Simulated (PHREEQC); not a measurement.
PHREEQC input (ion-association model, phreeqc.dat):

```
SOLUTION 1
  temp 25
  units mol/kgw
  pH 7 charge
  S(6) 0.12
  Zn 0.049
  Cl 0.00011
  Na 0.00011
END
```

Output (species under 1e-10 mol/kgw left out):

```
Initial solution 1.

-----------------------------Solution composition------------------------------

	Elements           Molality       Moles

	Cl                1.100e-04   1.100e-04
	Na                1.100e-04   1.100e-04
	S(6)              1.200e-01   1.200e-01
	Zn                4.900e-02   4.900e-02

----------------------------Description of solution----------------------------

                                       pH  =   1.222      Charge balance
                                       pe  =   4.000
    Specific Conductance (µS/cm,  25°C)  = 28261
                        Density (g/cm³)  =   1.00906
                               Volume (L)  =   1.00577
                        Activity of water  =   0.996
                 Ionic strength (mol/kgw)  =   1.939e-01
                       Mass of water (kg)  =   1.000e+00
                 Total alkalinity (eq/kg)  =  -1.420e-01
                       Temperature (°C)  =  25.00
                  Electrical balance (eq)  =  -3.185e-13
 Percent error, 100*(Cat-|An|)/(Cat+|An|)  =  -0.00
                               Iterations  =  10
                                  Total H  = 1.111544e+02
                                  Total O  = 5.598622e+01

----------------------------Distribution of species----------------------------

                                               Log       Log       Log    mole V
   Species          Molality    Activity  Molality  Activity     Gamma  cm³/mol

   H+              7.517e-02   6.005e-02    -1.124    -1.222    -0.098      0.00
   H2O             5.551e+01   9.963e-01     1.744    -0.002     0.000     18.07
Cl            1.100e-04
   Cl-             1.075e-04   7.718e-05    -3.969    -4.112    -0.144     18.45
   ZnCl+           2.484e-06   1.790e-06    -5.605    -5.747    -0.142    -14.35
   ZnCl2           1.383e-10   1.446e-10    -9.859    -9.840     0.019    102.03
Na            1.100e-04
   Na+             1.055e-04   7.903e-05    -3.977    -4.102    -0.125     -0.94
   NaSO4-          4.532e-06   3.390e-06    -5.344    -5.470    -0.126     17.49
S(6)          1.200e-01
   HSO4-           6.683e-02   4.997e-02    -1.175    -1.301    -0.126     40.65
   SO4-2           2.894e-02   8.559e-03    -1.538    -2.068    -0.529     16.06
   ZnSO4           1.653e-02   1.729e-02    -1.782    -1.762     0.019     21.71
   Zn(SO4)2-2      3.848e-03   1.203e-03    -2.415    -2.920    -0.505    -10.16
   NaSO4-          4.532e-06   3.390e-06    -5.344    -5.470    -0.126     17.49
Zn            4.900e-02
   Zn+2            2.862e-02   8.616e-03    -1.543    -2.065    -0.521    -24.50
   ZnSO4           1.653e-02   1.729e-02    -1.782    -1.762     0.019     21.71
   Zn(SO4)2-2      3.848e-03   1.203e-03    -2.415    -2.920    -0.505    -10.16
   ZnCl+           2.484e-06   1.790e-06    -5.605    -5.747    -0.142    -14.35
   ZnOH+           2.096e-10   1.567e-10    -9.679    -9.805    -0.126     (0)
   ZnCl2           1.383e-10   1.446e-10    -9.859    -9.840     0.019    102.03

------------------------------Saturation indices-------------------------------

  Phase               SI** log IAP   log K(298 K,   1 atm)

  H2(g)           -10.49    -13.59   -3.10  H2
  H2O(g)           -1.50     -0.00    1.50  H2O
  Halite           -9.78     -8.21    1.57  NaCl
  O2(g)           -62.30    -65.20   -2.89  O2
  Zn(OH)2(e)      -11.12      0.38   11.50  Zn(OH)2

**For a gas, SI = log10(fugacity). Fugacity = pressure * phi / 1 atm.
  For ideal gases, phi = 1.
```

No solid was allowed to form. Complexes and solids missing from the database can't appear. Rows of some solids may be left out of the saturation table. The pe isn't typed and stays at its default of 4, so the indices of metals, sulfur and redox gases mean little. The printed conductance leaves out ions that have no diffusion coefficient in the database.
